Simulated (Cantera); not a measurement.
Cantera run, input and output.

```python
import numpy as np
import cantera as ct

gas = ct.Solution("gri30.yaml")
gas.TPX = 2400, 1333, {'CH4': 0.046, 'H2': 1, 'O2': 0.017}
reactor = ct.IdealGasConstPressureReactor(gas, energy="off", clone=False)
net = ct.ReactorNet([reactor])
net.rtol, net.atol = 1e-08, 1e-18
show = ['CH4', 'H2', 'O2', 'HCO', 'CH2O', 'CH3', 'H2O2']
times = np.geomspace(0.0007, 8, 14)

steps = ct.SolutionArray(gas, extra=["t"])
rows = []
print(f"{'t/s':>10s}{'T/K':>9s}{'P/Pa':>11s}" + "".join(f"{s:>11s}" for s in show))
for t in times:
    while net.time < t:
        t_next = net.step()
        steps.append(gas.state, t=t_next)
    rows.append([np.interp(t, steps.t, y) for y in (steps.T, steps.P, *steps(*show).X.T)])
    print(f"{t:10.3e}{rows[-1][0]:9.1f}{rows[-1][1]:11.4g}" + "".join(f"{x:11.3e}" for x in rows[-1][2:]))
rate = np.gradient(steps.T, steps.t)
print("integrator steps:", len(steps.t))
if steps.T.max() > steps.T[0] + 200:
    print(f"time of steepest temperature rise: {steps.t[rate.argmax()]:.4e} s")
gas.TPX = 2400, 1333, {'CH4': 0.046, 'H2': 1, 'O2': 0.017}
gas.equilibrate("TP")
print(f"equilibrium (TP): T = {gas.T:.1f} K  " + "  ".join(f"{s} {gas[s].X[0]:.3e}" for s in show))
```

Output:

```
       t/s      T/K       P/Pa        CH4         H2         O2        HCO       CH2O        CH3       H2O2
 7.000e-04   2400.0       1333  2.177e-02  9.090e-01  1.171e-03  2.943e-06  8.776e-06  1.037e-02  1.627e-08
 1.436e-03   2400.0       1333  1.275e-02  9.149e-01  6.511e-06  1.156e-06  3.669e-06  6.224e-03  9.133e-11
 2.947e-03   2400.0       1333  6.215e-03  9.193e-01  2.839e-08  6.553e-07  1.982e-06  3.194e-03  1.946e-12
 6.047e-03   2400.0       1333  2.572e-03  9.203e-01  3.088e-08  3.512e-07  9.681e-07  1.478e-03  1.937e-12
 1.241e-02   2400.0       1333  1.238e-03  9.193e-01  3.086e-08  2.094e-07  5.186e-07  8.075e-04  1.720e-12
 2.546e-02   2400.0       1333  8.091e-04  9.181e-01  2.340e-08  1.467e-07  3.210e-07  6.022e-04  1.132e-12
 5.224e-02   2400.0       1333  4.686e-04  9.164e-01  1.048e-08  7.611e-08  1.374e-07  4.060e-04  4.271e-13
 1.072e-01   2400.0       1333  1.951e-04  9.106e-01  1.822e-09  2.629e-08  2.802e-08  2.077e-04  6.102e-14
 2.199e-01   2400.0       1333  4.512e-05  8.969e-01  2.718e-11  1.136e-08  1.310e-09  6.322e-05  7.463e-16
 4.513e-01   2400.0       1333  3.966e-06  8.754e-01  4.771e-17  9.494e-09  2.218e-10  7.520e-06  1.082e-21
 9.260e-01   2400.0       1333  1.968e-06  8.528e-01  2.038e-19  8.443e-09  1.533e-10  4.794e-06  3.859e-24
 1.900e+00   2400.0       1333  1.563e-06  8.412e-01  1.616e-19  7.993e-09  1.296e-10  4.263e-06  2.848e-24
 3.899e+00   2400.0       1333  1.517e-06  8.396e-01  1.569e-19  7.935e-09  1.268e-10  4.198e-06  2.739e-24
 8.000e+00   2400.0       1333  1.516e-06  8.395e-01  1.568e-19  7.934e-09  1.268e-10  4.198e-06  2.737e-24
integrator steps: 1858
equilibrium (TP): T = 2400.0 K  CH4 1.529e-06  H2 8.395e-01  O2 1.597e-19  HCO 7.934e-09  CH2O 1.268e-10  CH3 4.234e-06  H2O2 2.787e-24
```

Model: GRI-Mech 3.0 (53 species, 325 reactions), integrated in Cantera. GRI-Mech 3.0 stops at C3 and has no aromatics, soot or wall deposition, so with more carbon than oxygen in the feed, carbon stays in small species such as C2H2 where larger ones or solid carbon would form. Radical loss at walls, strong at low pressure, is not modelled.
